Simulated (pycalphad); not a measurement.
**Effect of Ti content in Si-Ti**

Computed with pycalphad from the COST 507 light-alloy database (1999), at 1 atm. The data set is of 1999 and partly superseded. Phase fractions are per mole of atoms.

| alloy | liquidus (°C) | first solid | solidus (°C) | phases at 727 °C |
|---|---|---|---|---|
| Si-13.98Ti (at.%) | 1378 | diamond (Si) | 1331 | diamond (Si) 0.58, SI2TI 0.42 |
| Si-27.95Ti (at.%) | 1457 | SI2TI | 1331 | SI2TI 0.84, diamond (Si) 0.16 |
| Si-41.93Ti (at.%) | 1672 | SI4TI5 | 1474 | SITI 0.52, SI2TI 0.48 |
| Si-55.9Ti (at.%) | 2055 | SI3TI5 | 1919 | SI4TI5 0.95, SI3TI5 0.05 |

Database names, with the compositions (at.%) that they take in these runs: SI2TI: Si 67 Ti 33; SI4TI5: Ti 56 Si 44; SITI: Si 50 Ti 50; SI3TI5: Ti 60-62 Si 38-40.
